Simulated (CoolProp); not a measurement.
The fluid at 293.15 K and 11.5 MPa is throttled through a valve to 2.17 MPa with no heat exchange. The same conditions are run with several fluids, on thermodynamics alone (safety and materials aside).

Model: reference Helmholtz-energy equation of state of each fluid (R123: Younglove 1994; sulfur dioxide: Gao 2016; R22: Kamei 1995; isopentane: Lemmon 2006; R113: Marx 1992), in CoolProp.

### Question
Rank R123, sulfur dioxide, R22, isopentane, R113 by temperature change (K), highest first.

### Answer
R113 (+3.8), isopentane (+3.7), R123 (+3.3), sulfur dioxide (+2.1), R22 (+1.1)

```csv
fluid,final density (kg/m³)
R123,1470
sulfur dioxide,1380
R22,1210
isopentane,619
R113,1570
```
